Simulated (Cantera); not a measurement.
Dilute partial oxidation

An isothermal, constant-pressure homogeneous reactor starts with C2H4 : O2 : N2 = 0.015 : 0.007 : 5.5 (molar parts), at 1475 K and 1.10 bar.

Detailed kinetics in Cantera: GRI-Mech 3.0 (53 species, 325 reactions). GRI-Mech 3.0 was tuned for natural gas; its chemistry of ethylene as a main component is partial and can be far from experiment. GRI-Mech 3.0 stops at C3 and has no aromatics, soot or wall deposition, so with more carbon than oxygen in the feed, carbon stays in small species such as C2H2 where larger ones or solid carbon would form.

```tsv
t (s)	x C2H4	x O2	x HCN	x CO	x N2O	x CH4	x H
5.00e-5	0.00272	0.00127	<1e-12	4.91e-10	<1e-12	3.04e-12	2.84e-9
0.000101	0.00271	0.00127	<1e-12	2.46e-9	<1e-12	3.04e-11	7.71e-9
0.000206	0.00271	0.00127	<1e-12	1.59e-8	<1e-12	3.57e-10	3.04e-8
0.000417	0.00271	0.00127	<1e-12	2.08e-7	2.25e-12	7.12e-9	2.99e-7
0.000847	0.00256	0.00124	3.91e-9	1.94e-5	1.53e-10	1.35e-6	2.03e-5
0.00172	0.000689	0.000597	4.61e-6	0.000802	1.90e-9	8.40e-5	6.56e-5
0.00349	0.000151	0.000265	8.79e-6	0.00119	3.17e-9	0.000108	3.16e-5
0.00707	4.68e-5	0.000146	1.00e-5	0.00131	3.72e-9	0.000117	1.45e-5
0.0143	1.86e-5	8.52e-5	1.05e-5	0.00137	3.35e-9	0.000127	7.72e-6
0.0291	8.75e-6	4.84e-5	1.06e-5	0.00141	2.34e-9	0.000136	4.43e-6
0.0590	4.80e-6	2.57e-5	1.07e-5	0.00143	1.20e-9	0.000143	2.60e-6
0.120	3.06e-6	1.24e-5	1.08e-5	0.00144	4.28e-10	0.000149	1.55e-6
0.243	2.32e-6	5.13e-6	1.08e-5	0.00145	1.38e-10	0.000153	9.95e-7
0.493	2.07e-6	1.52e-6	1.08e-5	0.00145	6.67e-11	0.000155	7.47e-7
1.00	2.01e-6	1.99e-7	1.08e-5	0.00145	4.72e-11	0.000156	6.68e-7
```
x: mole fraction; the columns are a selection and need not sum to one.

Equilibrium at this temperature and pressure: C2H4 5.42e-8, O2 <1e-12, HCN 0.00282, CO 0.00253, N2O <1e-12, CH4 1.79e-6, H 7.84e-7 (gas phase only).
